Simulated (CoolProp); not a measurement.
The fluid at 405.21 K and 1.81 MPa flows at 5.6 m/s in a round tube of 50 mm bore and 0.25 µm roughness, fully developed (64/Re and Nu = 3.66 if laminar; Colebrook and Gnielinski if turbulent). The same conditions are run with several fluids, on thermodynamics alone (safety and materials aside).

The numbers come from the reference Helmholtz-energy equation of state of each fluid (R124: de Vries 1995; R134a: Tillner-Roth 1994; ammonia: Gao 2020; propane: Lemmon 2009; R1234yf: Lemmon 2022) in CoolProp.

| fluid | Reynolds number | Darcy friction factor | pressure drop (Pa/m) | heat-transfer coefficient (W/(m² K)) | mass flow (kg/h) |
|---|---|---|---|---|---|
| R124 | 1380000 | 0.0112 | 313 | 757 | 3540 |
| R134a | 1060000 | 0.0116 | 229 | 614 | 2490 |
| ammonia | 193000 | 0.0158 | 48.2 | 287 | 386 |
| propane | 657000 | 0.0126 | 106 | 592 | 1060 |
| R1234yf | 1170000 | 0.0115 | 258 | 718 | 2840 |

Transport values come from each fluid's own correlations; those of R124, R134a, R1234yf are estimates that may be off by 10 % or more.
